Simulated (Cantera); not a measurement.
An isothermal, constant-pressure homogeneous reactor starts with 1.87 % C₂H₄, 4.40 % O₂, 93.7 % N₂, equivalence ratio 1.3, at 1200 K and 10.0 bar.

Cantera simulation using GRI-Mech 3.0 (53 species, 325 reactions); the numbers are that mechanism's predictions, not measurements. GRI-Mech 3.0 was tuned for natural gas; its chemistry of ethylene as a main component is partial and can be far from experiment. The temperature is held fixed by assumption; the heat of reaction is taken as removed at once.

x: mole fraction; the columns are a selection and need not sum to one.

```tsv
t (s)	x C₂H₄	x O₂	x C₂H₆	x NO	x O
3.00e-6	0.0187	0.0440	<1e-12	<1e-12	<1e-12
1.01e-5	0.0187	0.0440	<1e-12	<1e-12	<1e-12
3.39e-5	0.0187	0.0440	<1e-12	<1e-12	<1e-12
0.000114	0.0187	0.0440	<1e-12	<1e-12	<1e-12
0.000382	0.0187	0.0440	<1e-12	<1e-12	<1e-12
0.00128	0.0187	0.0440	1.22e-10	<1e-12	1.13e-10
0.00431	0.000138	0.00497	7.61e-6	___	7.31e-7
0.0145	9.54e-7	0.000537	2.17e-7	___	1.18e-7
0.0487	7.49e-7	5.45e-5	7.74e-8	___	1.78e-9
0.164	6.49e-7	1.07e-5	2.21e-8	___	7.49e-11
0.549	5.77e-7	2.49e-6	7.35e-9	___	4.67e-12
1.85	5.54e-7	5.66e-7	3.51e-9	9.74e-10	<1e-12
6.20	5.60e-7	7.05e-8	2.55e-9	4.13e-10	<1e-12
20.8	5.97e-7	2.88e-10	3.04e-9	4.16e-11	<1e-12
70.0	5.67e-7	<1e-12	4.12e-9	<1e-12	<1e-12
```

What belongs in the gaps?


- 0.00431, x NO: 2.39e-9
- 0.0145, x NO: 5.21e-9
- 0.0487, x NO: 4.13e-9
- 0.164, x NO: 2.71e-9
- 0.549, x NO: 1.71e-9
